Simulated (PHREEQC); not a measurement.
Part of a PHREEQC output (ion-association model, wateq4f.dat) (species under 1e-09 mol/kgw left out):

```
Initial solution 1.

-----------------------------Solution composition------------------------------

	Elements           Molality       Moles

	As(5)             4.400e-03   4.400e-03
	Ca                3.100e-02   3.100e-02
	Cl                6.200e-02   6.200e-02
	P                 2.700e-03   2.700e-03

----------------------------Description of solution----------------------------

                                       pH  =   2.448      Charge balance
                                       pe  =   4.000
                        Activity of water  =   0.998
                 Ionic strength (mol/kgw)  =   9.591e-02
                       Mass of water (kg)  =   1.000e+00
                 Total alkalinity (eq/kg)  =  -7.100e-03
                       Temperature (°C)  =  73.00
                  Electrical balance (eq)  =  -8.044e-14
 Percent error, 100*(Cat-|An|)/(Cat+|An|)  =  -0.00
                               Iterations  =  10
                                  Total H  = 1.110337e+02
                                  Total O  = 5.553462e+01

----------------------------Distribution of species----------------------------

                                               Log       Log       Log    mole V
   Species          Molality    Activity  Molality  Activity     Gamma  cm³/mol

   H+              4.385e-03   3.566e-03    -2.358    -2.448    -0.090      0.00
   H2O             5.551e+01   9.982e-01     1.744    -0.001     0.000     18.46
As(5)         4.400e-03
   H2AsO4-         2.458e-03   1.879e-03    -2.609    -2.726    -0.117     (0)
   H3AsO4          1.942e-03   1.985e-03    -2.712    -2.702     0.010     (0)
   HAsO4-2         1.278e-07   4.364e-08    -6.893    -7.360    -0.467     (0)
Ca            3.100e-02
   Ca+2            3.026e-02   1.095e-02    -1.519    -1.961    -0.442     (0)
   CaH2PO4+        7.377e-04   5.709e-04    -3.132    -3.243    -0.111     (0)
   CaHPO4          2.566e-07   2.623e-07    -6.591    -6.581     0.010     (0)
Cl            6.200e-02
   Cl-             6.200e-02   4.638e-02    -1.208    -1.334    -0.126     (0)
P             2.700e-03
   H2PO4-          1.189e-03   9.198e-04    -2.925    -3.036    -0.111     (0)
   H3PO4           7.734e-04   7.907e-04    -3.112    -3.102     0.010     (0)
   CaH2PO4+        7.377e-04   5.709e-04    -3.132    -3.243    -0.111     (0)
   CaHPO4          2.566e-07   2.623e-07    -6.591    -6.581     0.010     (0)
   HPO4-2          5.788e-08   2.019e-08    -7.237    -7.695    -0.457     (0)

------------------------------Saturation indices-------------------------------

  Phase               SI** log IAP   log K(346 K,   1 atm)

  As2O5(cr)       -12.86     -5.40    7.46  As2O5
  Ca3(AsO4)2:4w   -19.22    -38.13  -18.91  Ca3(AsO4)2:4H2O
  H2(g)           -12.90    -16.22   -3.33  H2
  H2O(g)           -0.44     -0.00    0.44  H2O
  Hydroxyapatite  -16.00    -23.10   -7.10  Ca5(PO4)3OH
  O2(g)           -43.50    -46.59   -3.09  O2
  Portlandite     -16.72      2.93   19.65  Ca(OH)2

**For a gas, SI = log10(fugacity). Fugacity = pressure * phi / 1 atm.
  For ideal gases, phi = 1.
```

Q: What share of the P does its main species hold, and what mean charge does dissolved P carry?

A: H2PO4- holds 44 % of the P; over all its species the charge per P is -0.17.

No solid was allowed to form. H3PO4, which wateq4f.dat lacks, is added to it with the constant of phreeqc.dat. At this temperature some constants are extrapolated from 25 °C, and those without enthalpy data are left unchanged. The database has no arsenate complexes of Ca. Rows of some solids may be left out of the saturation table. The pe isn't typed and stays at its default of 4, so the indices of metals, sulfur and redox gases mean little. Solids whose constants lack an enthalpy keep their 25 °C log K in the table.
